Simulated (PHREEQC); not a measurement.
Part of a PHREEQC output (ion-association model, phreeqc.dat) (species under 1e-09 mol/kgw left out):

```
Initial solution 1.

-----------------------------Solution composition------------------------------

	Elements           Molality       Moles

	Br                2.500e-03   2.500e-03
	N(-3)             1.300e-02   1.300e-02

----------------------------Description of solution----------------------------

                                       pH  =   9.876      Charge balance
                                       pe  =   4.000
    Specific Conductance (µS/cm,  25°C)  = 381
                        Density (g/cm³)  =   0.99711
                               Volume (L)  =   1.00333
                        Activity of water  =   1.000
                 Ionic strength (mol/kgw)  =   2.580e-03
                       Mass of water (kg)  =   1.000e+00
                 Total alkalinity (eq/kg)  =   1.050e-02
                       Temperature (°C)  =  25.00
                  Electrical balance (eq)  =  -2.825e-16
 Percent error, 100*(Cat-|An|)/(Cat+|An|)  =  -0.00
                               Iterations  =   7
                                  Total H  = 1.110541e+02
                                  Total O  = 5.550630e+01

----------------------------Distribution of species----------------------------

                                               Log       Log       Log    mole V
   Species          Molality    Activity  Molality  Activity     Gamma  cm³/mol

   OH-             8.038e-05   7.597e-05    -4.095    -4.119    -0.024     -4.09
   H2O             5.551e+01   9.997e-01     1.744    -0.000     0.000     18.07
Br            2.500e-03
   Br-             2.500e-03   2.362e-03    -2.602    -2.627    -0.025     24.58
N(-3)         1.300e-02
   NH3             1.042e-02   1.043e-02    -1.982    -1.982     0.000     24.42
   NH4+            2.580e-03   2.437e-03    -2.588    -2.613    -0.025     17.98

------------------------------Saturation indices-------------------------------

  Phase               SI** log IAP   log K(298 K,   1 atm)

  H2(g)           -27.80    -30.90   -3.10  H2
  H2O(g)           -1.50     -0.00    1.50  H2O
  NH3(g)           -3.78     -1.98    1.80  NH3
  O2(g)           -27.69    -30.58   -2.89  O2

**For a gas, SI = log10(fugacity). Fugacity = pressure * phi / 1 atm.
  For ideal gases, phi = 1.
```

**Question.** What share of the N does its main species hold, and what mean charge does dissolved N carry?

**Answer.** NH3 holds 80 % of the N; over all its species the charge per N is 0.20.

No solid was allowed to form. Rows of some solids may be left out of the saturation table. The pe isn't typed and stays at its default of 4, so the indices of metals, sulfur and redox gases mean little.
